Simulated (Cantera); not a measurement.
Input (Python, Cantera) and output of one run.

```python
import numpy as np
import cantera as ct

gas_names = """
    NO
""".split()
cond_names = """
    V2O5(s) V2O5(L) VN(s) VO(s) VO(L)
""".split()


# ... load() reads the species with a 1 bar reference pressure and builds the phases ...
species = {s.name: s for s in load("nasa_gas.yaml", gas_names) + load("nasa_condensed.yaml", cond_names)}
# Each term lists the table entries of one substance; the one whose range holds T is used.
reactions = {
    '2 V2O5 + 3 VN = 7 VO + 3 NO(g)':
        [(-2, ['V2O5(s)', 'V2O5(L)']), (-3, ['VN(s)']), (7, ['VO(s)', 'VO(L)']), (3, ['NO'])],
}


def pick(names, T):
    return next(species[n] for n in names if species[n].thermo.min_temp <= T <= species[n].thermo.max_temp)


results = []
for label, terms in reactions.items():
    print(label)
    print("     T/K   dH/kJ  dS/(J/K)   dG/kJ   log10 K")
    for T in [1398, 1423, 1448, 1473, 1498, 1523]:
        used = [(nu, pick(names, T)) for nu, names in terms]
        dH = sum(nu * s.thermo.h(T) for nu, s in used) / 1e6
        dS = sum(nu * s.thermo.s(T) for nu, s in used) / 1e3
        dG = dH - T * dS / 1e3
        logK = -dG * 1e6 / (ct.gas_constant * T * np.log(10))
        results.append((label, T, dH, dS, dG, logK, [s.name for _, s in used]))
        print(f"{T:8g} {dH:8.1f} {dS:8.1f} {dG:8.1f} {logK:8.2f}")
```

It prints:

```
2 V2O5 + 3 VN = 7 VO + 3 NO(g)
     T/K   dH/kJ  dS/(J/K)   dG/kJ   log10 K
    1398    871.0    392.7    322.0   -12.03
    1423    871.4    393.0    312.2   -11.46
    1448    872.0    393.4    302.4   -10.91
    1473    872.6    393.8    292.5   -10.37
    1498    873.2    394.2    282.7    -9.86
    1523    873.9    394.7    272.8    -9.36
```

Source: NASA polynomial tables (part measured, part estimated), evaluated in Cantera. VN, VO: taken at fixed stoichiometry. Condensed species are held in their standard states even where they would react or evaporate.
